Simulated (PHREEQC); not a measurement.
PHREEQC input (ion-association model, phreeqc.dat):

```
SOLUTION 1
  temp 25
  units mmol/kgw
  pH 7 charge
  Na 3.6
  B 0.34
END
```

Output (species under 1e-12 mol/kgw left out):

```
Initial solution 1.

-----------------------------Solution composition------------------------------

	Elements           Molality       Moles

	B                 3.400e-04   3.400e-04
	Na                3.600e-03   3.600e-03

----------------------------Description of solution----------------------------

                                       pH  =  11.480      Charge balance
                                       pe  =   4.000
    Specific Conductance (µS/cm,  25°C)  = 789
                        Density (g/cm³)  =   0.99722
                               Volume (L)  =   1.00295
                        Activity of water  =   1.000
                 Ionic strength (mol/kgw)  =   3.600e-03
                       Mass of water (kg)  =   1.000e+00
                 Total alkalinity (eq/kg)  =   3.600e-03
                       Temperature (°C)  =  25.00
                  Electrical balance (eq)  =  -1.016e-12
 Percent error, 100*(Cat-|An|)/(Cat+|An|)  =  -0.00
                               Iterations  =   8
                                  Total H  = 1.110164e+02
                                  Total O  = 5.551050e+01

----------------------------Distribution of species----------------------------

                                               Log       Log       Log    mole V
   Species          Molality    Activity  Molality  Activity     Gamma  cm³/mol

   OH-             3.262e-03   3.054e-03    -2.487    -2.515    -0.029     -4.08
   H+              3.518e-12   3.314e-12   -11.454   -11.480    -0.026      0.00
   H2O             5.551e+01   9.999e-01     1.744    -0.000     0.000     18.07
B             3.400e-04
   H2BO3-          3.382e-04   3.168e-04    -3.471    -3.499    -0.028     (0)
   H3BO3           1.823e-06   1.825e-06    -5.739    -5.739     0.000     39.23
Na            3.600e-03
   Na+             3.600e-03   3.375e-03    -2.444    -2.472    -0.028     -1.44

------------------------------Saturation indices-------------------------------

  Phase               SI** log IAP   log K(298 K,   1 atm)

  H2(g)           -31.01    -34.11   -3.10  H2
  H2O(g)           -1.50     -0.00    1.50  H2O
  O2(g)           -21.27    -24.16   -2.89  O2

**For a gas, SI = log10(fugacity). Fugacity = pressure * phi / 1 atm.
  For ideal gases, phi = 1.
```

Precipitation was switched off in this run. Rows of some solids may be left out of the saturation table. The pe isn't typed and stays at its default of 4, so the indices of metals, sulfur and redox gases mean little. The printed conductance leaves out ions that have no diffusion coefficient in the database.
